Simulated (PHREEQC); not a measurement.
Part of a PHREEQC output (Pitzer model, pitzer.dat) (species under 1e-09 mol/kgw left out):

```
Initial solution 1.

-----------------------------Solution composition------------------------------

	Elements           Molality       Moles

	B                 4.200e-03   4.200e-03
	Ca                8.500e-03   8.500e-03
	Cl                5.140e-03   5.140e-03
	K                 2.890e-02   2.890e-02
	Mg                9.770e-03   9.770e-03
	Na                7.740e-02   7.740e-02
	S(6)              6.840e-02   6.840e-02

----------------------------Description of solution----------------------------

                                       pH  =   2.660
                                       pe  =   4.000
    Specific Conductance (µS/cm,  10°C)  = 9350
                        Density (g/cm³)  =   1.00914
                               Volume (L)  =   1.00135
                        Activity of water  =   0.997
                 Ionic strength (mol/kgw)  =   2.265e-01
                       Mass of water (kg)  =   1.000e+00
                 Total alkalinity (eq/kg)  =  -6.025e-03
                       Temperature (°C)  =  10.00
                  Electrical balance (eq)  =   6.925e-03
 Percent error, 100*(Cat-|An|)/(Cat+|An|)  =   2.43
                               Iterations  =  10
                         Gamma iterations  =   4
                      Osmotic coefficient  =   0.78456
                         Density of water  =   0.99970
                                  Total H  = 1.110311e+02
                                  Total O  = 5.579242e+01

----------------------------Distribution of species----------------------------

                                                    MacInnes  MacInnes
                                MacInnes       Log       Log       Log    mole V
   Species          Molality    Activity  Molality  Activity     Gamma  cm³/mol

   H+              3.215e-03   2.188e-03    -2.493    -2.660    -0.167      0.00
   H2O             5.551e+01   9.971e-01     1.744    -0.001     0.000     18.02
B             4.200e-03
   B(OH)3          4.200e-03   4.119e-03    -2.377    -2.385    -0.009     37.81
   B(OH)4-         1.664e-09   1.083e-09    -8.779    -8.966    -0.187     (0)
Ca            8.500e-03
   Ca+2            8.500e-03   1.507e-03    -2.071    -2.822    -0.751    -17.61
Cl            5.140e-03
   Cl-             5.140e-03   3.637e-03    -2.289    -2.439    -0.150     17.74
K             2.890e-02
   K+              2.890e-02   2.010e-02    -1.539    -1.697    -0.158      8.74
Mg            9.770e-03
   Mg+2            9.770e-03   2.101e-03    -2.010    -2.678    -0.668    -20.41
Na            7.740e-02
   Na+             7.740e-02   5.509e-02    -1.111    -1.259    -0.148     -1.84
S(6)          6.840e-02
   SO4-2           6.559e-02   1.452e-02    -1.183    -1.838    -0.655     14.12
   HSO4-           2.810e-03   2.017e-03    -2.551    -2.695    -0.144     39.25

------------------------------Saturation indices-------------------------------

  Phase               SI** log IAP   log K(283 K,   1 atm)

  Arcanite         -3.12     -5.23   -2.11  K2SO4
  Bischofite      -12.34     -7.56    4.78  MgCl2:6H2O
  Borax           -19.21     -6.75   12.46  Na2(B4O5(OH)4):8H2O
  Boric_acid,s     -2.36     -2.39   -0.03  B(OH)3
  Brucite         -15.35    -26.42  -11.07  Mg(OH)2
  Carnallite      -16.04    -11.70    4.34  KMgCl3:6H2O
  Epsomite         -2.56     -4.52   -1.97  MgSO4:7H2O
  Glaserite        -5.99    -10.03   -4.04  NaK3(SO4)2
  Glauberite       -3.76     -9.02   -5.26  Na2Ca(SO4)2
  Goergeyite        1.88    -28.53  -30.41  K2Ca5(SO4)6H2O
  Gypsum           -0.06     -4.66   -4.60  CaSO4:2H2O
  H2O(g)           -1.91     -0.00    1.91  H2O
  Halite           -5.24     -3.70    1.54  NaCl
  Hexahydrite      -3.00     -4.52   -1.53  MgSO4:6H2O
  K2B4O7:4H2O     -21.52     -7.61   13.91  K2B4O7:4H2O
  Kainite          -8.46     -8.66   -0.19  KMgClSO4:3H2O
  KB5O8:4H2O      -15.63    -10.96    4.67  KB5O8:4H2O
  Kieserite        -4.48     -4.52   -0.04  MgSO4:H2O
  Leonhardite      -3.63     -4.52   -0.89  MgSO4:4H2O
  Leonite          -5.77     -9.75   -3.98  K2Mg(SO4)2:4H2O
  MgCl2_2H2O      -23.43     -7.56   15.87  MgCl2:2H2O
  MgCl2_4H2O      -14.84     -7.56    7.28  MgCl2:4H2O
  Mirabilite       -2.40     -4.37   -1.97  Na2SO4:10H2O
  Misenite        -31.60    -42.40  -10.81  K8H6(SO4)7
  NaB5O8:5H2O     -16.42    -10.52    5.89  NaB5O8:5H2O
  NaBO2:4H2O      -10.56     -0.99    9.57  NaBO2:4H2O
  Pentahydrite     -3.24     -4.52   -1.28  MgSO4:5H2O
  Polyhalite       -5.33    -19.07  -13.74  K2MgCa2(SO4)4:2H2O
  Portlandite     -21.38    -26.57   -5.19  Ca(OH)2
  Schoenite        -5.43     -9.75   -4.33  K2Mg(SO4)2:6H2O
  Sylvite          -4.85     -4.14    0.71  KCl
  Syngenite        -3.77     -9.89   -6.13  K2Ca(SO4)2:H2O
  Thenardite       -4.13     -4.36   -0.23  Na2SO4

**For a gas, SI = log10(fugacity). Fugacity = pressure * phi / 1 atm.
  For ideal gases, phi = 1.
```

Q: What share of the S does its main species hold, and what mean charge does dissolved S carry?

A: SO4-2 holds 96 % of the S; over all its species the charge per S is -1.96.

This is a speciation only: nothing precipitates in the calculation. Complexes and solids missing from the database can't appear. Away from 25 °C the constants follow the database's enthalpies or fits; those with neither stay at their 25 °C values. Rows of some solids may be left out of the saturation table. The pe isn't typed and stays at its default of 4, so the indices of metals, sulfur and redox gases mean little. Solids whose constants lack an enthalpy keep their 25 °C log K in the table.
